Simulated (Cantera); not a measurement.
An adiabatic, constant-pressure homogeneous reactor starts with C₂H₄ : O₂ : N₂ = 1 : 3.03 : 11.4 (molar parts), at 1475 K and 760 Torr.

Cantera simulation using GRI-Mech 3.0 (53 species, 325 reactions); the numbers are that mechanism's predictions, not measurements. GRI-Mech 3.0 was tuned for natural gas; its chemistry of ethylene as a main component is partial and can be far from experiment.

x: mole fraction; the columns are a selection and need not sum to one.

| t (s) | T (K) | x C₂H₄ | x O₂ | x NO₂ | x HCN | x CH₂O | x CO₂ | x CH₂CO |
|---|---|---|---|---|---|---|---|---|
| 6.00e-6 | 1475 | 0.0648 | 0.196 | <1e-12 | <1e-12 | ? | 2.64e-12 | 4.49e-8 |
| 1.37e-5 | 1475 | 0.0648 | 0.196 | <1e-12 | <1e-12 | ? | 2.49e-10 | 1.80e-6 |
| 3.11e-5 | 1567 | 0.0496 | 0.178 | 8.61e-11 | 9.09e-9 | ? | 0.000591 | 0.00502 |
| 7.07e-5 | 2510 | <1e-12 | 0.0359 | 1.99e-8 | 4.83e-11 | 2.64e-10 | 0.0504 | <1e-12 |
| 0.000161 | 2660 | <1e-12 | 0.0332 | 1.22e-7 | 1.38e-10 | 2.71e-10 | 0.0557 | <1e-12 |
| 0.000366 | 2783 | <1e-12 | 0.0299 | 5.50e-7 | 4.93e-10 | 2.97e-10 | 0.0615 | <1e-12 |
| 0.000834 | 2808 | <1e-12 | 0.0279 | 1.43e-6 | 9.82e-10 | 3.12e-10 | 0.0630 | <1e-12 |
| 0.00190 | 2804 | <1e-12 | 0.0262 | 2.40e-6 | 1.43e-9 | 3.17e-10 | 0.0629 | <1e-12 |
| 0.00432 | 2801 | <1e-12 | 0.0255 | 2.82e-6 | 1.62e-9 | 3.20e-10 | 0.0628 | <1e-12 |
| 0.00983 | 2801 | <1e-12 | 0.0255 | 2.85e-6 | 1.64e-9 | 3.20e-10 | 0.0628 | <1e-12 |
| 0.0224 | 2801 | <1e-12 | 0.0255 | 2.85e-6 | 1.64e-9 | 3.20e-10 | 0.0628 | <1e-12 |
| 0.0509 | 2801 | <1e-12 | 0.0255 | 2.85e-6 | 1.64e-9 | 3.20e-10 | 0.0628 | <1e-12 |
| 0.116 | 2801 | <1e-12 | 0.0255 | 2.85e-6 | 1.64e-9 | 3.20e-10 | 0.0628 | <1e-12 |
| 0.264 | 2801 | <1e-12 | 0.0255 | 2.85e-6 | 1.64e-9 | 3.20e-10 | 0.0628 | <1e-12 |
| 0.600 | 2801 | <1e-12 | 0.0255 | 2.85e-6 | 1.64e-9 | 3.20e-10 | 0.0628 | <1e-12 |

Some entries are withheld; supply them.


- 6.00e-6, x CH₂O: 1.67e-8
- 1.37e-5, x CH₂O: 6.57e-7
- 3.11e-5, x CH₂O: 0.00243
